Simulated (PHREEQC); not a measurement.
0.051 mol of Quartz (SiO2) reacts with 1 kg of water at 25 °C by the database's rate law, with 3.4 m² per mol, salt factor 1. Oxygen is held at 0.21 atm. CO2 is held at log p = -2.5 (atm). Nothing may precipitate in this run.

Base run: PHREEQC, ion-association model, phreeqc.dat. Each further column changes one thing. The table gives dissolved Si (mol/kgw).

| time (s) | base | surface area ten times larger | temperature from 25 to 40 °C |
|---|---|---|---|
| 5000 | 1.76e-11 | 1.76e-10 | 1.00e-10 |
| 12600 | 4.44e-11 | 4.44e-10 | 2.53e-10 |
| 50000 | 1.76e-10 | 1.76e-9 | 1.00e-9 |
| 199000 | 7.01e-10 | 7.01e-9 | 3.99e-9 |
| 500000 | 1.76e-9 | 1.76e-8 | 1.00e-8 |
| 1260000 | 4.44e-9 | 4.44e-8 | 2.53e-8 |
| 5000000 | 1.76e-8 | 1.76e-7 | 1.00e-7 |

 Constants without temperature data keep their 25 °C values here.
